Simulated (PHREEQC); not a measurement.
PHREEQC input (ion-association model, wateq4f.dat):

```
SOLUTION 1
  temp 25
  units mmol/kgw
  pH 7 charge
  C(4) 30
  Na 38.4
  B 16.8
END
```

Output:

```
Initial solution 1.

-----------------------------Solution composition------------------------------

	Elements           Molality       Moles

	B                 1.680e-02   1.680e-02
	C(4)              3.000e-02   3.000e-02
	Na                3.840e-02   3.840e-02

----------------------------Description of solution----------------------------

                                       pH  =   8.908      Charge balance
                                       pe  =   4.000
                        Activity of water  =   0.999
                 Ionic strength (mol/kgw)  =   3.913e-02
                       Mass of water (kg)  =   1.000e+00
                 Total alkalinity (eq/kg)  =   3.840e-02
                       Total CO2 (mol/kg)  =   3.000e-02
                       Temperature (°C)  =  25.00
                  Electrical balance (eq)  =   9.329e-12
 Percent error, 100*(Cat-|An|)/(Cat+|An|)  =   0.00
                               Iterations  =   6
                                  Total H  = 1.110843e+02
                                  Total O  = 5.564656e+01

----------------------------Distribution of species----------------------------

                                               Log       Log       Log    mole V
   Species          Molality    Activity  Molality  Activity     Gamma  cm³/mol

   OH-             9.769e-06   8.085e-06    -5.010    -5.092    -0.082     (0)
   H+              1.432e-09   1.236e-09    -8.844    -8.908    -0.064      0.00
   H2O             5.551e+01   9.986e-01     1.744    -0.001     0.000     18.07
B             1.680e-02
   H3BO3           1.068e-02   1.077e-02    -1.972    -1.968     0.004     (0)
   H2BO3-          6.123e-03   5.014e-03    -2.213    -2.300    -0.087     (0)
C(4)          3.000e-02
   HCO3-           2.721e-02   2.291e-02    -1.565    -1.640    -0.075     (0)
   CO3-2           1.729e-03   8.689e-04    -2.762    -3.061    -0.299     (0)
   NaCO3-          6.017e-04   5.066e-04    -3.221    -3.295    -0.075     (0)
   NaHCO3          3.998e-04   4.034e-04    -3.398    -3.394     0.004     (0)
   CO2             6.320e-05   6.378e-05    -4.199    -4.195     0.004     (0)
H(0)          2.145e-29
   H2              1.073e-29   1.082e-29   -28.970   -28.966     0.004     (0)
Na            3.840e-02
   Na+             3.740e-02   3.131e-02    -1.427    -1.504    -0.077     (0)
   NaCO3-          6.017e-04   5.066e-04    -3.221    -3.295    -0.075     (0)
   NaHCO3          3.998e-04   4.034e-04    -3.398    -3.394     0.004     (0)
O(0)          7.034e-35
   O2              3.517e-35   3.549e-35   -34.454   -34.450     0.004     (0)

------------------------------Saturation indices-------------------------------

  Phase               SI** log IAP   log K(298 K,   1 atm)

  CO2(g)           -2.73     -4.20   -1.47  CO2
  H2(g)           -25.82    -28.97   -3.15  H2
  H2O(g)           -1.51     -0.00    1.51  H2O
  Nahcolite        -2.60     -3.14   -0.55  NaHCO3
  Natron           -4.76     -6.08   -1.31  Na2CO3:10H2O
  O2(g)           -31.56    -34.45   -2.89  O2
  Thermonatrite    -6.20     -6.07    0.12  Na2CO3:H2O
  Trona            -8.42     -9.22   -0.80  NaHCO3:Na2CO3:2H2O

**For a gas, SI = log10(fugacity). Fugacity = pressure * phi / 1 atm.
  For ideal gases, phi = 1.
```

Precipitation was switched off in this run. Complexes and solids missing from the database can't appear. Rows of some solids may be left out of the saturation table. The pe isn't typed and stays at its default of 4, so the indices of metals, sulfur and redox gases mean little.
